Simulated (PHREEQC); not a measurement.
Part of a PHREEQC output (ion-association model, wateq4f.dat) (species under 1e-09 mol/kgw left out):

```
Initial solution 1.

-----------------------------Solution composition------------------------------

	Elements           Molality       Moles

	F                 6.400e-03   6.400e-03
	K                 5.800e-02   5.800e-02
	Ni                2.300e-02   2.300e-02
	P                 5.800e-02   5.800e-02
	S(6)              2.300e-02   2.300e-02

----------------------------Description of solution----------------------------

                                       pH  =   3.251      Charge balance
                                       pe  =   4.000
                        Activity of water  =   0.997
                 Ionic strength (mol/kgw)  =   1.229e-01
                       Mass of water (kg)  =   1.000e+00
                 Total alkalinity (eq/kg)  =  -6.400e-03
                       Temperature (°C)  =  20.00
                  Electrical balance (eq)  =  -2.325e-16
 Percent error, 100*(Cat-|An|)/(Cat+|An|)  =  -0.00
                               Iterations  =  10
                                  Total H  = 1.111348e+02
                                  Total O  = 5.583022e+01

----------------------------Distribution of species----------------------------

                                               Log       Log       Log    mole V
   Species          Molality    Activity  Molality  Activity     Gamma  cm³/mol

   H+              6.864e-04   5.615e-04    -3.163    -3.251    -0.087      0.00
   H2O             5.551e+01   9.973e-01     1.744    -0.001     0.000     18.05
F             6.400e-03
   F-              3.768e-03   2.816e-03    -2.424    -2.550    -0.126     (0)
   HF              2.109e-03   2.169e-03    -2.676    -2.664     0.012     (0)
   NiF+            4.345e-04   3.353e-04    -3.362    -3.475    -0.113     (0)
   HF2-            3.008e-05   2.248e-05    -4.522    -4.648    -0.126     (0)
   H2F2            1.425e-05   1.466e-05    -4.846    -4.834     0.012     (0)
K             5.800e-02
   K+              5.616e-02   4.215e-02    -1.251    -1.375    -0.125     (0)
   KSO4-           1.843e-03   1.433e-03    -2.734    -2.844    -0.109     (0)
   KHPO4-          4.837e-07   3.759e-07    -6.315    -6.425    -0.109     (0)
Ni            2.300e-02
   Ni+2            1.684e-02   5.967e-03    -1.774    -2.224    -0.451     (0)
   NiSO4           5.723e-03   5.887e-03    -2.242    -2.230     0.012     (0)
   NiF+            4.345e-04   3.353e-04    -3.362    -3.475    -0.113     (0)
   Ni(SO4)2-2      4.927e-06   1.746e-06    -5.307    -5.758    -0.451     (0)
   NiOH+           1.326e-09   1.023e-09    -8.877    -8.990    -0.113     (0)
P             5.800e-02
   H2PO4-          5.477e-02   4.257e-02    -1.261    -1.371    -0.109     (0)
   H3PO4           3.220e-03   3.312e-03    -2.492    -2.480     0.012     (0)
   HPO4-2          1.291e-05   4.574e-06    -4.889    -5.340    -0.450     (0)
   KHPO4-          4.837e-07   3.759e-07    -6.315    -6.425    -0.109     (0)
S(6)          2.300e-02
   SO4-2           1.508e-02   5.286e-03    -1.821    -2.277    -0.455     (0)
   NiSO4           5.723e-03   5.887e-03    -2.242    -2.230     0.012     (0)
   KSO4-           1.843e-03   1.433e-03    -2.734    -2.844    -0.109     (0)
   HSO4-           3.395e-04   2.594e-04    -3.469    -3.586    -0.117     (0)
   Ni(SO4)2-2      4.927e-06   1.746e-06    -5.307    -5.758    -0.451     (0)

------------------------------Saturation indices-------------------------------

  Phase               SI** log IAP   log K(293 K,   1 atm)

  Bunsenite        -8.47      4.28   12.75  NiO
  H2(g)           -14.50    -17.63   -3.13  H2
  H2O(g)           -1.64     -0.00    1.64  H2O
  Morenosite       -2.11     -4.51   -2.40  NiSO4:7H2O
  Ni(OH)2          -6.14      4.27   10.42  Ni(OH)2
  Ni3(PO4)2        -4.33    -35.63  -31.30  Ni3(PO4)2
  Ni4(OH)6SO4     -23.68      8.32   32.00  Ni4(OH)6SO4
  O2(g)           -55.91    -58.77   -2.85  O2
  Retgersite       -2.45     -4.51   -2.05  NiSO4:6H2O

**For a gas, SI = log10(fugacity). Fugacity = pressure * phi / 1 atm.
  For ideal gases, phi = 1.
```

### Question
What share of the S does its main species hold, and what mean charge does dissolved S carry?

### Answer
SO4-2 holds 66 % of the S; over all its species the charge per S is -1.41.

Precipitation was switched off in this run. Complexes and solids missing from the database can't appear. H3PO4, which wateq4f.dat lacks, is added to it with the constant of phreeqc.dat. The database has no phosphate complexes of Ni. Rows of some solids may be left out of the saturation table. The pe isn't typed and stays at its default of 4, so the indices of metals, sulfur and redox gases mean little.
